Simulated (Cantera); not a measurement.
**Thermodynamics of fluorocarbon and chlorocarbon gases, feed CCl₄ + H₂**

Input: 1 mol CCl₄, 0.11 mol H₂, at 18.8 Torr.

These are equilibrium values from Cantera (NASA tables, ideal gas, pure condensed phases), not measurements of a reactor. Candidate condensed phases: C, C₆H₆, C₇H₈, C₈H₁₈; 91 gas species. The tables' values for CCl are old estimates; treat these amounts as uncertain. The numbers say what is thermodynamically allowed, not how fast it happens.

| T (K) | log p Cl | log p C₃ | log p HCl | log p H | log p C | n C(graphite) |
|---|---|---|---|---|---|---|
| 2248 | -1.63 | -8.20 | -2.86 | -5.64 | -8.45 | 1.000 |
| 2323 | -1.63 | -7.59 | -2.86 | -5.30 | -7.92 | 1.000 |
| 2398 | -1.63 | -7.02 | -2.86 | -4.99 | -7.41 | 1.000 |
| 2473 | -1.63 | -6.49 | -2.87 | -4.69 | -6.94 | 1.000 |
| 2548 | -1.63 | -5.99 | -2.88 | -4.42 | -6.50 | 0.999 |
| 2623 | -1.63 | -5.51 | -2.89 | -4.17 | -6.08 | 0.998 |
| 2698 | -1.63 | -5.07 | -2.91 | -3.93 | -5.68 | 0.995 |
| 2773 | -1.63 | -4.65 | -2.94 | -3.73 | -5.31 | 0.987 |
| 2848 | -1.63 | -4.25 | -2.98 | -3.54 | -4.96 | 0.967 |
| 2923 | -1.63 | -3.87 | -3.04 | -3.39 | -4.62 | 0.922 |
| 2998 | -1.63 | -3.52 | -3.12 | -3.27 | -4.30 | 0.821 |
| 3073 | -1.64 | -3.18 | -3.23 | -3.17 | -4.00 | 0.599 |
| 3148 | -1.66 | -2.85 | -3.37 | -3.11 | -3.71 | 0.118 |
log p: log10 of the partial pressure in bar; n: condensed amount in mol.

From 2248 K to 3148 K the condensed part is C(graphite). The main C-bearing gas is C₂Cl₂ at 2248 K and C₃ at 3148 K.
